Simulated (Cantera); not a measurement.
Mixture: C2H4 : O2 : N2 = 1 : 2.14 : 8.06 (molar parts), equivalence ratio 1.4, at 0.350 bar, adiabatic and at constant pressure. Ignition delay is the time to a rise of 400 K.

Cantera simulation using GRI-Mech 3.0 (53 species, 325 reactions); the numbers are that mechanism's predictions, not measurements. GRI-Mech 3.0 was tuned for natural gas; its chemistry of ethylene as a main component is partial and can be far from experiment. Where the delays flatten at high temperature, the 400 K rule measures the pace of heat release, not the induction time.

| quantity | before | after |
|---|---|---|
| delay at 1200 K | 0.571 ms | 0.499 ms |
| delay at 1300 K | 0.220 ms | 0.103 ms |
| delay at 1400 K | 0.122 ms | 48.5 µs |
| delay at 1500 K | 78.3 µs | 29.4 µs |
| delay at 1600 K | 54.7 µs | 20.0 µs |
| apparent activation energy between 1550 and 1650 K | 70 kJ/mol | 74 kJ/mol |

What was changed between the two runs?
A) pressure from 0.350 bar to 2.30 bar
B) pressure from 0.350 bar to 10.0 bar
C) O2 2.14 to 1.6 parts
D) pressure from 0.350 bar to 1.00 bar

D, pressure from 0.350 bar to 1.00 bar
